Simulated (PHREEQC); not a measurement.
**Acid rinse or clean: an equilibrium model**

Dissolve 8.5 mmol/kgw H2SO4 and 4.3 mmol/kgw CuCl2 at 25 °C. Closed to the air; pH follows from the charge balance.

The numbers come from PHREEQC with the ion-association model, wateq4f.dat.

Each row changes one thing in this solution. No solid was allowed to form.

| case | pH | ionic strength (mol/kgw) | SO4-2 (mol/kgw) | HSO4- (mol/kgw) |
|---|---|---|---|---|
| as made | 1.92 | 0.0283 | 0.00438 | 0.00323 |
| CuCl2 replaced by SrCl2 at the same molality | 1.92 | … | 0.00440 | 0.00324 |
| 0.002 mol/kgw Na2B4O7 added | 2.04 | 0.0291 | 0.00484 | 0.00266 |
| diluted 2-fold with water | 2.18 | … | 0.00268 | 0.00119 |
| CuCl2 from 0.0043 to 0.043 mol/kgw | … | … | 0.00347 | 0.00186 |
| CuCl2 replaced by CdCl2 at the same molality | 1.92 | 0.0263 | 0.00431 | 0.00323 |
| CuCl2 replaced by Cu(BF4)2 at the same molality | 1.95 | 0.0275 | 0.00447 | 0.00311 |
| temperature from 25 to 35 °C | 1.93 | … | 0.00403 | 0.00361 |

Problem. Fill in the missing entries.

Solution. 
- CuCl2 replaced by SrCl2 at the same molality, ionic strength (mol/kgw): 0.0285
- diluted 2-fold with water, ionic strength (mol/kgw): 0.0153
- CuCl2 from 0.0043 to 0.043 mol/kgw, pH: 1.91
- CuCl2 from 0.0043 to 0.043 mol/kgw, ionic strength (mol/kgw): 0.132
- temperature from 25 to 35 °C, ionic strength (mol/kgw): 0.0276

Some of these states are supersaturated (in Celestite, for instance).
